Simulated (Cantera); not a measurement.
**Stirred combustor or abatement burner**

A perfectly stirred reactor is fed with 10.1 % C₂H₄, 18.9 % O₂, 71.0 % N₂, equivalence ratio 1.6, at 0.530 bar; it is adiabatic with a 373 K inlet, and is followed from long to short residence time, starting on the burning branch (τ in s: 0.05, 0.027, 0.015, 0.008, 0.0043, 0.0024, 0.0013, 0.0007, 0.00038, 0.00021, 0.00011, 6.1e-05, 3.3e-05).

Detailed kinetics in Cantera: GRI-Mech 3.0 (53 species, 325 reactions). GRI-Mech 3.0 was tuned for natural gas; its chemistry of ethylene as a main component is partial and can be far from experiment.

| τ (s) | T (K) | x C₂H₄ | x O₂ | x NO | x CH₂CO | x H | x CH₂O |
|---|---|---|---|---|---|---|---|
| 0.050 | 2150 | 5.26e-6 | 0.000126 | 0.000289 | 1.16e-6 | 0.00561 | 9.66e-7 |
| 0.027 | 2142 | 8.42e-6 | 0.000188 | 0.000297 | 1.63e-6 | 0.00661 | 1.43e-6 |
| 0.015 | 2133 | 1.34e-5 | 0.000277 | 0.000301 | 2.34e-6 | 0.00758 | 2.10e-6 |
| 0.0080 | 2124 | 2.27e-5 | 0.000421 | 0.000299 | 3.58e-6 | 0.00854 | 3.28e-6 |
| 0.0043 | 2115 | 3.92e-5 | 0.000650 | 0.000293 | 5.72e-6 | 0.00933 | 5.24e-6 |
| 0.0024 | 2106 | 6.72e-5 | 0.00101 | 0.000282 | 9.28e-6 | 0.00989 | 8.37e-6 |
| 0.0013 | 2095 | 0.000121 | 0.00164 | 0.000262 | 1.60e-5 | 0.0103 | 1.39e-5 |
| 0.00070 | 2078 | 0.000226 | 0.00277 | 0.000231 | 2.86e-5 | 0.0105 | 2.35e-5 |
| 0.00038 | 2052 | 0.000429 | 0.00477 | 0.000186 | 5.27e-5 | 0.0106 | 3.95e-5 |
| 0.00021 | 2007 | 0.000849 | 0.00841 | 0.000130 | 0.000104 | 0.0104 | 6.70e-5 |
| 0.00011 | 1902 | 0.00221 | 0.0177 | 5.72e-5 | 0.000291 | 0.00906 | 0.000135 |
| 6.1e-5 | 373 | 0.101 | 0.189 | <1e-12 | <1e-12 | <1e-12 | <1e-12 |
| 3.3e-5 | 373 | 0.101 | 0.189 | <1e-12 | <1e-12 | <1e-12 | <1e-12 |
x: mole fraction; the columns are a selection and need not sum to one.
